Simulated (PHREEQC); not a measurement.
Solution (25 °C): 6.5e-05 mol/kgw Ag2SO4, 0.0015 mol/kgw HF and 0.003 mol/kgw Cu(NO3)2. Closed to the air; pH follows from the charge balance.

All values are PHREEQC results (ion-association model, wateq4f.dat), not measurements.

Question: Give the saturation index SI = log(IAP/K) of Tenorite (CuO), Chalcanthite (CuSO4:5H2O), CuF2:2H2O (CuF2:2H2O), Cu(OH)2 (Cu(OH)2), before anything precipitates. Which could form?

Answer: Tenorite -4.02; Chalcanthite -4.54; CuF2:2H2O -4.49; Cu(OH)2 -5.04. All of them are undersaturated. (pH 3.15.)
